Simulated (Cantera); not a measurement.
Charge: 1 mol CHF3, 1.3 mol HCl, at 3098.15 K and 1.33 mbar.

Equilibrium computed with Cantera from the NASA thermochemical tables; the gas is ideal and each condensed phase is pure. Candidate condensed phases: C, C6H6, C7H8, C8H18; 118 gas species. Rates play no part.

Base state: F 0.289, Cl 0.222, HF 0.211, H 0.180, C 0.0351, C3 0.0337, CF 0.0153, C2 0.00934 (mole fractions); condensed: gas only.

**Question.** What changes in the equilibrium state with this change: HCl from 1.3 to 0.21 mol?

**Answer.** 
| species | before | after |
|---|---|---|
| F | 0.289 | 0.512 |
| HF | 0.211 | 0.203 |
| H | 0.180 | 0.0975 |
| Cl | 0.222 | 0.0521 |
| CF | 0.0153 | 0.0309 |
| C3 | 0.0337 | 0.0503 |
| C2 | 0.00934 | 0.0122 |
| C | 0.0351 | 0.0401 |
| HCl | 0.00176 | 0.000224 |
| CF2 | 0.000158 | 0.000566 |
| H2 | 0.000969 | 0.000284 |
| C2H2 (acetylene) | 1.11e-5 | 4.25e-6 |
| C5 | 0.000115 | 0.000225 |
